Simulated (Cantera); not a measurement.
An adiabatic, constant-pressure homogeneous reactor starts with C2H4 : O2 : N2 = 1 : 3.75 : 14.1 (molar parts), equivalence ratio 0.80, at 1125 K and 0.987 atm.

Cantera simulation using GRI-Mech 3.0 (53 species, 325 reactions); the numbers are that mechanism's predictions, not measurements. GRI-Mech 3.0 was tuned for natural gas; its chemistry of ethylene as a main component is partial and can be far from experiment.

Question: Predict: time of steepest temperature rise; temperature at 0.100 s; equilibrium temperature; x(O2) at 0.100 s; x(NO) at 0.100 s; x(OH) at 0.100 s.

Answer: 
- time of steepest temperature rise = 2.83 ms
- temperature at 0.100 s = 2583 K
- equilibrium temperature = 2583 K
- x(O2) at 0.100 s = 0.0419 (gas-phase equilibrium 0.0419)
- x(NO) at 0.100 s = 0.0114 (gas-phase equilibrium 0.0114)
- x(OH) at 0.100 s = 0.0120 (gas-phase equilibrium 0.0120)
